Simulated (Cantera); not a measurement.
Standard-state values (1 bar) from the NASA 1993 polynomials, evaluated with Cantera. Values are per mole of reaction as written; species without (g) are pure solids or liquids, kept so even where they would boil at 1 bar.

Task: Between 300 and 2650 K, where is each reaction favourable under standard conditions?
- Mg(g) + N₂O(g) = MgO + N₂(g)
- 3 MgO + N₂O(g) = 3 Mg(g) + 2 NO₂(g)

Result: 
- Mg(g) + N₂O(g) = MgO + N₂(g): ΔG° is -785 kJ at 300 K and -460 kJ at 2650 K; it stays negative (K > 1). ΔH° is -809 kJ and ΔS° -131 J/K at 2650 K.
- 3 MgO + N₂O(g) = 3 Mg(g) + 2 NO₂(g): ΔG° is 2044 kJ at 300 K and 694 kJ at 2650 K; it stays positive (K < 1). ΔH° is 2129 kJ and ΔS° 541 J/K at 2650 K.
